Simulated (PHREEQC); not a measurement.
Part of a PHREEQC output (Pitzer model, pitzer.dat) (species under 1e-09 mol/kgw left out):

```
Initial solution 1.

-----------------------------Solution composition------------------------------

	Elements           Molality       Moles

	C(4)              2.789e-02   2.789e-02  Equilibrium with CO2(g)
	K                 2.400e-02   2.400e-02

----------------------------Description of solution----------------------------

                                       pH  =   7.093      Charge balance
                                       pe  =   4.000
    Specific Conductance (µS/cm,  20°C)  = 2271
                        Density (g/cm³)  =   0.99984
                               Volume (L)  =   1.00274
                        Activity of water  =   0.999
                 Ionic strength (mol/kgw)  =   2.402e-02
                       Mass of water (kg)  =   1.000e+00
                 Total alkalinity (eq/kg)  =   2.400e-02
                       Total CO2 (mol/kg)  =   2.789e-02
                       Temperature (°C)  =  20.00
                  Electrical balance (eq)  =   1.743e-12
 Percent error, 100*(Cat-|An|)/(Cat+|An|)  =   0.00
                               Iterations  =  12
                         Gamma iterations  =   3
                      Osmotic coefficient  =   0.95774
                         Density of water  =   0.99820
                                  Total H  = 1.110364e+02
                                  Total O  = 5.558597e+01

----------------------------Distribution of species----------------------------

                                                    MacInnes  MacInnes
                                MacInnes       Log       Log       Log    mole V
   Species          Molality    Activity  Molality  Activity     Gamma  cm³/mol

   OH-             9.778e-08   8.466e-08    -7.010    -7.072    -0.063     -4.19
   H+              9.481e-08   8.079e-08    -7.023    -7.093    -0.069      0.00
   H2O             5.551e+01   9.991e-01     1.744    -0.000     0.000     18.05
C(4)          2.789e-02
   HCO3-           2.396e-02   2.058e-02    -1.620    -1.687    -0.066     24.49
   CO2             3.905e-03   3.914e-03    -2.408    -2.407     0.001     34.19
   CO3-2           1.954e-05   1.047e-05    -4.709    -4.980    -0.271     -3.88
K             2.400e-02
   K+              2.400e-02   2.068e-02    -1.620    -1.685    -0.065      8.94

------------------------------Saturation indices-------------------------------

  Phase               SI** log IAP   log K(293 K,   1 atm)

  CO2(g)           -1.00     -2.41   -1.41  CO2	 Pressure   0.1 atm, phi 0.999
  H2O(g)           -1.63     -0.00    1.63  H2O
  Kalicinite       -3.82    -13.76   -9.94  KHCO3

**For a gas, SI = log10(fugacity). Fugacity = pressure * phi / 1 atm.
  For ideal gases, phi = 1.
```

**Question.** What share of the C does its main species hold, and what mean charge does dissolved C carry?

**Answer.** HCO3- holds 86 % of the C; over all its species the charge per C is -0.86.

Precipitation was switched off in this run. Rows of some solids may be left out of the saturation table. The pe isn't typed and stays at its default of 4, so the indices of metals, sulfur and redox gases mean little.
